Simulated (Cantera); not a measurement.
## Adiabatic ignition

An adiabatic, constant-volume homogeneous reactor starts with 6.54 % C₂H₄, 19.6 % O₂, 73.9 % N₂, at 1600 K and 0.987 atm.

Model: GRI-Mech 3.0 (53 species, 325 reactions), integrated in Cantera. GRI-Mech 3.0 was tuned for natural gas; its chemistry of ethylene as a main component is partial and can be far from experiment. Above 3000 K some thermodynamic fits are extrapolated.

| t (s) | T (K) | P (bar) | x C₂H₄ | x O₂ | x CH₃ | x CH₂O | x NO |
|---|---|---|---|---|---|---|---|
| 5.00e-6 | 1600 | 1.000 | 0.0653 | 0.196 | 5.77e-7 | 2.55e-7 | <1e-12 |
| 1.83e-5 | 1702 | 1.08 | 0.0488 | 0.178 | 0.00163 | 0.00227 | 1.06e-8 |
| 6.72e-5 | 2975 | 2.01 | <1e-12 | 0.0329 | <1e-12 | 8.60e-10 | 0.00241 |
| 0.000247 | 3018 | 2.03 | <1e-12 | 0.0290 | <1e-12 | 9.92e-10 | 0.0112 |
| 0.000904 | 3012 | 2.02 | <1e-12 | 0.0273 | <1e-12 | 1.01e-9 | 0.0162 |
| 0.00332 | 3012 | 2.02 | <1e-12 | 0.0272 | <1e-12 | 1.01e-9 | 0.0163 |
| 0.0122 | 3012 | 2.02 | <1e-12 | 0.0272 | <1e-12 | 1.01e-9 | 0.0163 |
| 0.0446 | 3012 | 2.02 | <1e-12 | 0.0272 | <1e-12 | 1.01e-9 | 0.0163 |
| 0.164 | 3012 | 2.02 | <1e-12 | 0.0272 | <1e-12 | 1.01e-9 | 0.0163 |
| 0.600 | 3012 | 2.02 | <1e-12 | 0.0272 | <1e-12 | 1.01e-9 | 0.0163 |
x: mole fraction; the columns are a selection and need not sum to one.

```yaml
time_of_steepest_temperature_rise: 22.1 µs
temperature at 0.600 s: 3012 K
equilibrium_temperature: 3012 K
x(C₂H₄) at 0.600 s: <1e-12 (gas-phase equilibrium <1e-12)
x(O₂) at 0.600 s: 0.0272 (gas-phase equilibrium 0.0272)
x(CH₃) at 0.600 s: <1e-12 (gas-phase equilibrium <1e-12)
```
